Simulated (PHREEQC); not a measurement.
Part of a PHREEQC output (ion-association model, phreeqc.dat) (species under 1e-09 mol/kgw left out):

```
Initial solution 1.

-----------------------------Solution composition------------------------------

	Elements           Molality       Moles

	C(4)              4.800e-03   4.800e-03
	K                 4.800e-03   4.800e-03
	Na                9.600e-03   9.600e-03

----------------------------Description of solution----------------------------

                                       pH  =  11.797      Charge balance
                                       pe  =   4.000
    Specific Conductance (µS/cm,  20°C)  = 1920
                        Density (g/cm³)  =   0.99900
                               Volume (L)  =   1.00179
                        Activity of water  =   1.000
                 Ionic strength (mol/kgw)  =   1.839e-02
                       Mass of water (kg)  =   1.000e+00
                 Total alkalinity (eq/kg)  =   1.440e-02
                       Total CO2 (mol/kg)  =   4.800e-03
                       Temperature (°C)  =  20.00
                  Electrical balance (eq)  =  -5.954e-12
 Percent error, 100*(Cat-|An|)/(Cat+|An|)  =  -0.00
                               Iterations  =   8
                                  Total H  = 1.110175e+02
                                  Total O  = 5.552553e+01

----------------------------Distribution of species----------------------------

                                               Log       Log       Log    mole V
   Species          Molality    Activity  Molality  Activity     Gamma  cm³/mol

   OH-             4.913e-03   4.285e-03    -2.309    -2.368    -0.059     -4.22
   H2O             5.551e+01   9.996e-01     1.744    -0.000     0.000     18.05
C(4)          4.800e-03
   CO3-2           4.339e-03   2.607e-03    -2.363    -2.584    -0.221     -5.35
   NaCO3-          3.483e-04   3.051e-04    -3.458    -3.516    -0.058     -1.37
   HCO3-           1.123e-04   9.885e-05    -3.950    -4.005    -0.055     24.41
   NaHCO3          4.627e-07   4.646e-07    -6.335    -6.333     0.002      1.80
K             4.800e-03
   K+              4.800e-03   4.190e-03    -2.319    -2.378    -0.059      8.92
Na            9.600e-03
   Na+             9.251e-03   8.122e-03    -2.034    -2.090    -0.057     -1.61
   NaCO3-          3.483e-04   3.051e-04    -3.458    -3.516    -0.058     -1.37
   NaHCO3          4.627e-07   4.646e-07    -6.335    -6.333     0.002      1.80

------------------------------Saturation indices-------------------------------

  Phase               SI** log IAP   log K(293 K,   1 atm)

  CO2(g)           -8.01     -9.42   -1.41  CO2
  H2(g)           -31.63    -34.72   -3.09  H2
  H2O(g)           -1.63     -0.00    1.63  H2O
  O2(g)           -21.72    -24.58   -2.85  O2

**For a gas, SI = log10(fugacity). Fugacity = pressure * phi / 1 atm.
  For ideal gases, phi = 1.
```

Question: What share of the C does its main species hold, and what mean charge does dissolved C carry?

Answer: CO3-2 holds 90 % of the C; over all its species the charge per C is -1.90.

This is a speciation only: nothing precipitates in the calculation. Species that the database lacks are ignored. Rows of some solids may be left out of the saturation table. The pe isn't typed and stays at its default of 4, so the indices of metals, sulfur and redox gases mean little.
